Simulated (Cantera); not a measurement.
Input: 1 mol CHF3, 1.5 mol F2, 2.6 mol H2, held at 1.00 Torr.

These are equilibrium values from Cantera (NASA tables, ideal gas, pure condensed phases), not measurements of a reactor. Candidate condensed phases: C, C6H6, C7H8, C8H18; 95 gas species. The numbers say what is thermodynamically allowed, not how fast it happens. All values below are at 1577 °C.

Base state: HF 0.983, H2 0.0155, H 0.00184, F 2.48e-5 (mole fractions); condensed: C(graphite).

### Question
What changes in the equilibrium state with this change: pressure from 1.00 Torr to 0.120 Torr?

### Answer
| species | before | after |
|---|---|---|
| HF | 0.983 | 0.981 |
| H2 | 0.0155 | 0.0139 |
| H | 0.00184 | 0.00502 |
| F | 2.48e-5 | 7.55e-5 |
| C(graphite), mol | 1.000 | 1.000 |
